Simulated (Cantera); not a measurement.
## Reactions in the system H-O-V

Cantera with NASA thermochemical tables; ideal gases at 1 bar, condensed phases pure. Values are per mole of reaction as written; species without (g) are pure solids or liquids, kept so even where they would boil at 1 bar. VO: taken at fixed stoichiometry.

VO + H₂O(g) → H₂(g) + VO₂(g)

```csv
T (K),ΔH° (kJ),ΔS° (J/K),ΔG° (kJ),log10 K,condensed phases
300,441.0,168.0,390.6,-68.00,VO(s)
1448,424.8,149.7,208.1,-7.51,VO(s)
1548,422.2,147.9,193.2,-6.52,VO(s)
1648,419.4,146.2,178.5,-5.66,VO(s)
1748,416.3,144.4,164.0,-4.90,VO(s)
1848,413.1,142.6,149.6,-4.23,VO(s)
1948,409.8,140.8,135.4,-3.63,VO(s)
2048,406.2,139.0,121.4,-3.10,VO(s)
2148,349.3,111.5,109.8,-2.67,VO(l)
```
